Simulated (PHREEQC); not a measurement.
Part of a PHREEQC output (ion-association model, phreeqc.dat) (species under 1e-09 mol/kgw left out):

```
Initial solution 1.

-----------------------------Solution composition------------------------------

	Elements           Molality       Moles

	Mg                5.000e-03   5.000e-03
	N(5)              2.800e-02   2.800e-02
	Pb                1.400e-02   1.400e-02
	S(6)              5.000e-03   5.000e-03

----------------------------Description of solution----------------------------

                                       pH  =   4.963      Charge balance
                                       pe  =   4.000
    Specific Conductance (µS/cm,  45°C)  = 4914
                        Density (g/cm³)  =   0.99479
                               Volume (L)  =   1.01050
                        Activity of water  =   0.999
                 Ionic strength (mol/kgw)  =   4.657e-02
                       Mass of water (kg)  =   1.000e+00
                 Total alkalinity (eq/kg)  =   5.322e-16
                       Temperature (°C)  =  45.00
                  Electrical balance (eq)  =  -4.231e-12
 Percent error, 100*(Cat-|An|)/(Cat+|An|)  =  -0.00
                               Iterations  =   6
                                  Total H  = 1.110125e+02
                                  Total O  = 5.561023e+01

----------------------------Distribution of species----------------------------

                                               Log       Log       Log    mole V
   Species          Molality    Activity  Molality  Activity     Gamma  cm³/mol

   H+              1.279e-05   1.090e-05    -4.893    -4.963    -0.069      0.00
   OH-             4.563e-09   3.698e-09    -8.341    -8.432    -0.091     -3.51
   H2O             5.551e+01   9.992e-01     1.744    -0.000     0.000     18.19
Mg            5.000e-03
   Mg+2            4.296e-03   2.064e-03    -2.367    -2.685    -0.318    -21.99
   MgSO4           7.038e-04   7.114e-04    -3.153    -3.148     0.005      6.42
   MgOH+           4.465e-09   3.731e-09    -8.350    -8.428    -0.078     (0)
N(5)          2.800e-02
   NO3-            2.628e-02   2.117e-02    -1.580    -1.674    -0.094     31.12
   PbNO3+          1.717e-03   1.407e-03    -2.765    -2.852    -0.087     (0)
Pb            1.400e-02
   Pb+2            9.971e-03   4.493e-03    -2.001    -2.347    -0.346    -15.25
   PbSO4           2.268e-03   2.293e-03    -2.644    -2.640     0.005     (0)
   PbNO3+          1.717e-03   1.407e-03    -2.765    -2.852    -0.087     (0)
   Pb(SO4)2-2      2.423e-05   1.092e-05    -4.616    -4.962    -0.346     (0)
   PbOH+           9.801e-06   8.030e-06    -5.009    -5.095    -0.087     (0)
   Pb2OH+3         4.855e-06   8.078e-07    -5.314    -6.093    -0.779     (0)
S(6)          5.000e-03
   PbSO4           2.268e-03   2.293e-03    -2.644    -2.640     0.005     (0)
   SO4-2           1.977e-03   9.075e-04    -2.704    -3.042    -0.338     16.80
   MgSO4           7.038e-04   7.114e-04    -3.153    -3.148     0.005      6.42
   Pb(SO4)2-2      2.423e-05   1.092e-05    -4.616    -4.962    -0.346     (0)
   HSO4-           1.876e-06   1.537e-06    -5.727    -5.813    -0.087     41.36

------------------------------Saturation indices-------------------------------

  Phase               SI** log IAP   log K(318 K,   1 atm)

  Anglesite         2.30     -5.39   -7.69  PbSO4
  H2(g)           -18.02    -21.16   -3.13  H2
  H2O(g)           -1.03     -0.00    1.03  H2O
  O2(g)           -41.01    -44.02   -3.01  O2
  Pb(OH)2           0.07      7.58    7.51  Pb(OH)2

**For a gas, SI = log10(fugacity). Fugacity = pressure * phi / 1 atm.
  For ideal gases, phi = 1.
```

### Question
What share of the Mg does its main species hold, and what mean charge does dissolved Mg carry?

### Answer
Mg+2 holds 86 % of the Mg; over all its species the charge per Mg is 1.72.

This is a speciation only: nothing precipitates in the calculation. Examples of supersaturated solids here: Anglesite, Pb(OH)2. Others may be too. Constants without temperature data keep their 25 °C values here. Rows of some solids may be left out of the saturation table. The pe isn't typed and stays at its default of 4, so the indices of metals, sulfur and redox gases mean little. The printed conductance leaves out ions that have no diffusion coefficient in the database. Solids whose constants lack an enthalpy keep their 25 °C log K in the table.
